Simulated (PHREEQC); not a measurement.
0.058 mol of Quartz (SiO2) reacts with 1 kg of water at 25 °C by the database's rate law, with 0.85 m² per mol, salt factor 1. Oxygen is held at 0.21 atm. No CO2 enters from the air. Nothing may precipitate in this run.

The numbers come from PHREEQC with the ion-association model, phreeqc.dat.

**Question.** Predict SI of Quartz at time (s) = 63100, 631000, 1000000.

**Answer.** 
```json
[
 {"time (s)": "63100", "SI of Quartz": "-6.22"},
 {"time (s)": "631000", "SI of Quartz": "-5.22"},
 {"time (s)": "1000000", "SI of Quartz": "-5.02"}
]
```
